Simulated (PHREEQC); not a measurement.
Part of a PHREEQC output (ion-association model, wateq4f.dat) (species under 1e-09 mol/kgw left out):

```
Initial solution 1.

-----------------------------Solution composition------------------------------

	Elements           Molality       Moles

	Ca                8.300e-05   8.300e-05
	Cl                1.660e-04   1.660e-04
	F                 6.100e-05   6.100e-05
	N(5)              3.200e-03   3.200e-03
	Na                1.590e-04   1.590e-04
	Pb                1.600e-03   1.600e-03
	S(6)              4.900e-05   4.900e-05

----------------------------Description of solution----------------------------

                                       pH  =   5.336      Charge balance
                                       pe  =   4.000
                        Activity of water  =   1.000
                 Ionic strength (mol/kgw)  =   5.068e-03
                       Mass of water (kg)  =   1.000e+00
                 Total alkalinity (eq/kg)  =   1.593e-16
                       Temperature (°C)  =  25.00
                  Electrical balance (eq)  =   3.347e-15
 Percent error, 100*(Cat-|An|)/(Cat+|An|)  =   0.00
                               Iterations  =   7
                                  Total H  = 1.110124e+02
                                  Total O  = 5.551602e+01

----------------------------Distribution of species----------------------------

                                               Log       Log       Log    mole V
   Species          Molality    Activity  Molality  Activity     Gamma  cm³/mol

   H+              4.947e-06   4.617e-06    -5.306    -5.336    -0.030      0.00
   OH-             2.342e-09   2.168e-09    -8.630    -8.664    -0.034     (0)
   H2O             5.551e+01   9.999e-01     1.744    -0.000     0.000     18.07
Ca            8.300e-05
   Ca+2            8.267e-05   6.140e-05    -4.083    -4.212    -0.129     (0)
   CaSO4           3.010e-07   3.013e-07    -6.521    -6.521     0.001     (0)
   CaF+            3.166e-08   2.940e-08    -7.499    -7.532    -0.032     (0)
Cl            1.660e-04
   Cl-             1.589e-04   1.471e-04    -3.799    -3.832    -0.033     (0)
   PbCl+           7.076e-06   6.557e-06    -5.150    -5.183    -0.033     (0)
   PbCl2           1.527e-09   1.529e-09    -8.816    -8.816     0.001     (0)
F             6.100e-05
   F-              5.940e-05   5.498e-05    -4.226    -4.260    -0.034     (0)
   PbF+            1.181e-06   1.094e-06    -5.928    -5.961    -0.033     (0)
   HF              3.803e-07   3.807e-07    -6.420    -6.419     0.001     (0)
   CaF+            3.166e-08   2.940e-08    -7.499    -7.532    -0.032     (0)
   NaF             4.658e-09   4.664e-09    -8.332    -8.331     0.001     (0)
   PbF2            1.227e-09   1.229e-09    -8.911    -8.911     0.001     (0)
N(5)          3.200e-03
   NO3-            3.148e-03   2.911e-03    -2.502    -2.536    -0.034     (0)
   PbNO3+          5.202e-05   4.820e-05    -4.284    -4.317    -0.033     (0)
Na            1.590e-04
   Na+             1.590e-04   1.474e-04    -3.799    -3.831    -0.033     (0)
   NaSO4-          1.957e-08   1.817e-08    -7.708    -7.741    -0.032     (0)
   NaF             4.658e-09   4.664e-09    -8.332    -8.331     0.001     (0)
Pb            1.600e-03
   Pb+2            1.519e-03   1.119e-03    -2.819    -2.951    -0.132     (0)
   PbNO3+          5.202e-05   4.820e-05    -4.284    -4.317    -0.033     (0)
   PbSO4           1.546e-05   1.548e-05    -4.811    -4.810     0.001     (0)
   PbCl+           7.076e-06   6.557e-06    -5.150    -5.183    -0.033     (0)
   PbOH+           5.101e-06   4.727e-06    -5.292    -5.325    -0.033     (0)
   PbF+            1.181e-06   1.094e-06    -5.928    -5.961    -0.033     (0)
   Pb2OH+3         2.353e-07   1.185e-07    -6.628    -6.926    -0.298     (0)
   Pb(SO4)2-2      2.711e-09   1.999e-09    -8.567    -8.699    -0.132     (0)
   PbCl2           1.527e-09   1.529e-09    -8.816    -8.816     0.001     (0)
   PbF2            1.227e-09   1.229e-09    -8.911    -8.911     0.001     (0)
S(6)          4.900e-05
   SO4-2           3.320e-05   2.460e-05    -4.479    -4.609    -0.130     (0)
   PbSO4           1.546e-05   1.548e-05    -4.811    -4.810     0.001     (0)
   CaSO4           3.010e-07   3.013e-07    -6.521    -6.521     0.001     (0)
   NaSO4-          1.957e-08   1.817e-08    -7.708    -7.741    -0.032     (0)
   HSO4-           1.191e-08   1.104e-08    -7.924    -7.957    -0.033     (0)
   Pb(SO4)2-2      2.711e-09   1.999e-09    -8.567    -8.699    -0.132     (0)

------------------------------Saturation indices-------------------------------

  Phase               SI** log IAP   log K(298 K,   1 atm)

  Anglesite         0.23     -7.56   -7.79  PbSO4
  Cotunnite        -5.85    -10.62   -4.77  PbCl2
  Fluorite         -2.13    -12.73  -10.60  CaF2
  Gypsum           -4.24     -8.82   -4.58  CaSO4:2H2O
  H2(g)           -18.67    -21.82   -3.15  H2
  H2O(g)           -1.51     -0.00    1.51  H2O
  Halite           -9.25     -7.66    1.58  NaCl
  Larnakite         0.44      0.16   -0.28  PbO:PbSO4
  Litharge         -5.00      7.72   12.72  PbO
  Massicot         -5.19      7.72   12.91  PbO
  Matlockite       -1.61    -11.04   -9.43  PbClF
  Minium          -31.86     41.83   73.69  Pb3O4
  Mirabilite      -11.16    -12.27   -1.11  Na2SO4:10H2O
  O2(g)           -45.85    -48.74   -2.89  O2
  Pb(OH)2          -0.43      7.72    8.15  Pb(OH)2
  Pb2O(OH)2       -10.76     15.44   26.20  PbO:Pb(OH)2
  Pb2O3           -26.93     34.11   61.04  Pb2O3
  Pb3O2SO4         -2.52      7.88   10.40  PbSO4:2PbO
  Pb4(OH)6SO4      -5.50     15.60   21.10  Pb4(OH)6SO4
  Pb4O3SO4         -6.50     15.60   22.10  PbSO4:3PbO
  PbF2             -4.03    -11.47   -7.44  PbF2
  PbMetal         -15.22    -10.95    4.27  Pb
  PbO:0.3H2O       -5.26      7.72   12.98  PbO:0.33H2O
  Plattnerite     -22.91     26.39   49.30  PbO2
  Portlandite     -16.34      6.46   22.80  Ca(OH)2
  Thenardite      -12.09    -12.27   -0.18  Na2SO4

**For a gas, SI = log10(fugacity). Fugacity = pressure * phi / 1 atm.
  For ideal gases, phi = 1.
```

Q: What share of the Cl does its main species hold, and what mean charge does dissolved Cl carry?

A: Cl- holds 96 % of the Cl; over all its species the charge per Cl is -0.91.

This is a speciation only: nothing precipitates in the calculation. Saturation is exceeded, for instance for Larnakite, Anglesite; the values hold only as long as no solid forms. Rows of some solids may be left out of the saturation table. The pe isn't typed and stays at its default of 4, so the indices of metals, sulfur and redox gases mean little.
